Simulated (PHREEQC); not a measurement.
PHREEQC input (ion-association model, wateq4f.dat):

```
SOLUTION 1
  temp 75
  units mol/kgw
  pH 7 charge
  B 0.0096
  F 0.0384
  Cu(2) 0.0048
  S(6) 0.86
END
```

Output (species under 1e-10 mol/kgw left out):

```
Initial solution 1.

-----------------------------Solution composition------------------------------

	Elements           Molality       Moles

	B                 9.600e-03   9.600e-03
	Cu(2)             4.800e-03   4.800e-03
	F                 3.840e-02   3.840e-02
	S(6)              8.600e-01   8.600e-01

----------------------------Description of solution----------------------------

                                       pH  =   0.198      Charge balance
                                       pe  =   4.000
                        Activity of water  =   0.970
                 Ionic strength (mol/kgw)  =   9.020e-01
                       Mass of water (kg)  =   1.000e+00
                 Total alkalinity (eq/kg)  =  -1.749e+00
                       Temperature (°C)  =  75.00
                  Electrical balance (eq)  =  -9.863e-13
 Percent error, 100*(Cat-|An|)/(Cat+|An|)  =  -0.00
                               Iterations  =  14
                                  Total H  = 1.127639e+02
                                  Total O  = 5.896197e+01

----------------------------Distribution of species----------------------------

                                               Log       Log       Log    mole V
   Species          Molality    Activity  Molality  Activity     Gamma  cm³/mol

   H+              8.721e-01   6.346e-01    -0.059    -0.198    -0.138      0.00
   H2O             5.551e+01   9.700e-01     1.744    -0.013     0.000     18.48
B             9.600e-03
   H3BO3           5.159e-03   6.350e-03    -2.287    -2.197     0.090     (0)
   BF4-            4.221e-03   2.126e-03    -2.375    -2.672    -0.298     (0)
   BF3OH-          1.683e-04   8.479e-05    -3.774    -4.072    -0.298     (0)
   BF2(OH)2-       5.159e-05   2.599e-05    -4.287    -4.585    -0.298     (0)
   BF(OH)3-        7.821e-08   3.940e-08    -7.107    -7.404    -0.298     (0)
Cu(2)         4.800e-03
   Cu+2            4.382e-03   8.085e-04    -2.358    -3.092    -0.734     (0)
   CuSO4           4.177e-04   5.141e-04    -3.379    -3.289     0.090     (0)
   CuF+            2.874e-07   2.169e-07    -6.542    -6.664    -0.122     (0)
F             3.840e-02
   HF              2.051e-02   2.524e-02    -1.688    -1.598     0.090     (0)
   BF4-            4.221e-03   2.126e-03    -2.375    -2.672    -0.298     (0)
   H2F2            1.900e-04   2.339e-04    -3.721    -3.631     0.090     (0)
   BF3OH-          1.683e-04   8.479e-05    -3.774    -4.072    -0.298     (0)
   BF2(OH)2-       5.159e-05   2.599e-05    -4.287    -4.585    -0.298     (0)
   F-              1.782e-05   9.954e-06    -4.749    -5.002    -0.253     (0)
   HF2-            1.951e-06   1.090e-06    -5.710    -5.963    -0.253     (0)
   CuF+            2.874e-07   2.169e-07    -6.542    -6.664    -0.122     (0)
   BF(OH)3-        7.821e-08   3.940e-08    -7.107    -7.404    -0.298     (0)
S(6)          8.600e-01
   HSO4-           8.428e-01   5.083e-01    -0.074    -0.294    -0.220     (0)
   SO4-2           1.680e-02   2.317e-03    -1.775    -2.635    -0.860     (0)
   CuSO4           4.177e-04   5.141e-04    -3.379    -3.289     0.090     (0)

------------------------------Saturation indices-------------------------------

  Phase               SI** log IAP   log K(348 K,   1 atm)

  Antlerite       -19.46    -11.17    8.29  Cu3(OH)4SO4
  Brochantite     -29.24    -13.90   15.34  Cu4(OH)6SO4
  Chalcanthite     -3.31     -5.79   -2.49  CuSO4:5H2O
  Cu(OH)2          -9.76     -2.72    7.03  Cu(OH)2
  CuF2            -11.07    -13.10   -2.02  CuF2
  CuF2:2H2O        -8.19    -13.12   -4.93  CuF2:2H2O
  CuOCuSO4        -16.22     -8.44    7.79  CuO:CuSO4
  CuSO4            -6.83     -5.73    1.10  CuSO4
  H2(g)            -8.40    -11.73   -3.34  H2
  H2O(g)           -0.42     -0.01    0.40  H2O
  Langite         -26.53    -13.91   12.62  Cu4(OH)6SO4:H2O
  O2(g)           -52.03    -55.13   -3.10  O2
  Tenorite         -8.73     -2.71    6.02  CuO

**For a gas, SI = log10(fugacity). Fugacity = pressure * phi / 1 atm.
  For ideal gases, phi = 1.
```

Precipitation was switched off in this run. Caution: at this ionic strength the ion-association model is outside its range; a Pitzer model would be the better tool where its parameters exist. Species that the database lacks are ignored. Constants without temperature data keep their 25 °C values here. Real BF4- forms and hydrolyses slowly; the run takes it at equilibrium. Rows of some solids may be left out of the saturation table. The pe isn't typed and stays at its default of 4, so the indices of metals, sulfur and redox gases mean little. Solids whose constants lack an enthalpy keep their 25 °C log K in the table.
